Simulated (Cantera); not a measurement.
A closed system holds: 1 mol Cu2O, 4.6 mol CH4, 0.83 mol N2, 9.1 mol CO, held at 38.0 mbar.

Method: chemical equilibrium by Gibbs-energy minimisation in Cantera with the NASA 1993 tables (ideal gas, pure condensed phases). Candidate condensed phases: C, C6H6, C7H8, C8H18, Cu, CuO, Cu(OH)2, Cu2O, H2O; 139 gas species. Rates play no part.

### Question
Which condensed phases are stable at each of these points (T (°C)): 927, 952, 977, 1002, 1027, 1052, 1077, 1102, 1127, 1152, 1177, 1202, 1227?

### Answer
```json
[
 {"T (°C)": "927", "condensed phases": "C(graphite) + Cu(s)", "Cu condensed (%)": "100.0"},
 {"T (°C)": "952", "condensed phases": "C(graphite) + Cu(s)", "Cu condensed (%)": "100.0"},
 {"T (°C)": "977", "condensed phases": "C(graphite) + Cu(s)", "Cu condensed (%)": "100.0"},
 {"T (°C)": "1002", "condensed phases": "C(graphite) + Cu(s)", "Cu condensed (%)": "100.0"},
 {"T (°C)": "1027", "condensed phases": "C(graphite) + Cu(s)", "Cu condensed (%)": "100.0"},
 {"T (°C)": "1052", "condensed phases": "C(graphite) + Cu(s)", "Cu condensed (%)": "100.0"},
 {"T (°C)": "1077", "condensed phases": "C(graphite) + Cu(s)", "Cu condensed (%)": "100.0"},
 {"T (°C)": "1102", "condensed phases": "C(graphite) + Cu(l)", "Cu condensed (%)": "100.0"},
 {"T (°C)": "1127", "condensed phases": "C(graphite) + Cu(l)", "Cu condensed (%)": "100.0"},
 {"T (°C)": "1152", "condensed phases": "C(graphite) + Cu(l)", "Cu condensed (%)": "99.9"},
 {"T (°C)": "1177", "condensed phases": "C(graphite) + Cu(l)", "Cu condensed (%)": "99.9"},
 {"T (°C)": "1202", "condensed phases": "C(graphite) + Cu(l)", "Cu condensed (%)": "99.9"},
 {"T (°C)": "1227", "condensed phases": "C(graphite) + Cu(l)", "Cu condensed (%)": "99.8"}
]
```

From 927 °C to 1077 °C the condensed part is C(graphite) + Cu(s). From 1102 °C to 1227 °C the condensed part is C(graphite) + Cu(l).
